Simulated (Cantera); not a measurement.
A closed system holds: 1 mol CHF₃, 2.4 mol F₂, 1.6 mol H₂, at 0.0810 bar.

Cantera equilibrium calculation (NASA polynomials, part measured and part estimated; ideal gas, pure solids and liquids). Candidate condensed phases: C, C₆H₆, C₇H₈, C₈H₁₈; 95 gas species. Condensed phases not in the tables: fluorocarbon polymer. Gases not in the tables: C₂F₆ and larger saturated fluorocarbons. Equilibrium is a limit: real reactors are often held back by kinetics, nucleation or transport. All values below are at 602 °C.

Base state: HF 0.824, CF₄ 0.176 (mole fractions); condensed: C(graphite).

**Question.** What changes in the equilibrium state with this change: H₂ from 1.6 to 0.22 mol?

**Answer.** 
```json
[
 {"species": "HF", "before": "0.824", "after": "0.389"},
 {"species": "F₂", "before": "<1e-9", "after": "0.296"},
 {"species": "CF₄", "before": "0.176", "after": "0.270"},
 {"species": "F", "before": "<1e-9", "after": "0.0456"},
 {"species": "C(graphite), mol", "before": "0.1000", "after": "0"}
]
```
